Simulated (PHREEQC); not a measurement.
PHREEQC input (ion-association model, phreeqc.dat):

```
SOLUTION 1
  temp 25
  units mmol/kgw
  pH 7 charge
  N(5) 123
  Ba 61.5
END
```

Output (species under 1e-12 mol/kgw left out):

```
Initial solution 1.

-----------------------------Solution composition------------------------------

	Elements           Molality       Moles

	Ba                6.150e-02   6.150e-02
	N(5)              1.230e-01   1.230e-01

----------------------------Description of solution----------------------------

                                       pH  =   6.961      Charge balance
                                       pe  =   4.000
    Specific Conductance (µS/cm,  25°C)  = 11912
                        Density (g/cm³)  =   1.01010
                               Volume (L)  =   1.00592
                        Activity of water  =   0.997
                 Ionic strength (mol/kgw)  =   1.845e-01
                       Mass of water (kg)  =   1.000e+00
                 Total alkalinity (eq/kg)  =   7.093e-18
                       Temperature (°C)  =  25.00
                  Electrical balance (eq)  =  -6.101e-13
 Percent error, 100*(Cat-|An|)/(Cat+|An|)  =  -0.00
                               Iterations  =   4
                                  Total H  = 1.110124e+02
                                  Total O  = 5.587522e+01

----------------------------Distribution of species----------------------------

                                               Log       Log       Log    mole V
   Species          Molality    Activity  Molality  Activity     Gamma  cm³/mol

   H+              1.367e-07   1.095e-07    -6.864    -6.961    -0.097      0.00
   OH-             1.292e-07   9.218e-08    -6.889    -7.035    -0.147     -3.53
   H2O             5.551e+01   9.969e-01     1.744    -0.001     0.000     18.07
Ba            6.150e-02
   Ba+2            6.150e-02   1.807e-02    -1.211    -1.743    -0.532    -11.76
   BaOH+           7.495e-09   5.576e-09    -8.125    -8.254    -0.128     (0)
N(5)          1.230e-01
   NO3-            1.230e-01   8.629e-02    -0.910    -1.064    -0.154     29.88

------------------------------Saturation indices-------------------------------

  Phase               SI** log IAP   log K(298 K,   1 atm)

  H2(g)           -21.97    -25.07   -3.10  H2
  H2O(g)           -1.50     -0.00    1.50  H2O
  O2(g)           -39.35    -42.24   -2.89  O2

**For a gas, SI = log10(fugacity). Fugacity = pressure * phi / 1 atm.
  For ideal gases, phi = 1.
```

No solid was allowed to form. Species that the database lacks are ignored. Rows of some solids may be left out of the saturation table. The pe isn't typed and stays at its default of 4, so the indices of metals, sulfur and redox gases mean little.
